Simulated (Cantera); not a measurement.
Standard-state values (1 bar) from the NASA 1993 polynomials, evaluated with Cantera. Values are per mole of reaction as written; species without (g) are pure solids or liquids, kept so even where they would boil at 1 bar.

3 CrN + 7 CrO₃(g) ⇌ 3 NO₂(g) + 5 Cr₂O₃

```csv
T (K),ΔH° (kJ),ΔS° (J/K),ΔG° (kJ),log10 K
773,___,___,___,___
973,___,___,___,___
1173,___,___,___,___
1373,-3076.1,-714.0,-2095.8,79.73
1573,-3057.3,-701.3,-1954.2,64.89
1773,___,___,___,___
```

Task: Complete the blanks.

Result: 
- 773, ΔH° (kJ): -3127.1
- 773, ΔS° (J/K): -762.6
- 773, ΔG° (kJ): -2537.6
- 773, log10 K: 171.47
- 973, ΔH° (kJ): -3110.8
- 973, ΔS° (J/K): -743.8
- 973, ΔG° (kJ): -2387.1
- 973, log10 K: 128.15
- 1173, ΔH° (kJ): -3093.8
- 1173, ΔS° (J/K): -728.0
- 1173, ΔG° (kJ): -2239.9
- 1173, log10 K: 99.74
- 1773, ΔH° (kJ): -3037.4
- 1773, ΔS° (J/K): -689.4
- 1773, ΔG° (kJ): -1815.2
- 1773, log10 K: 53.48
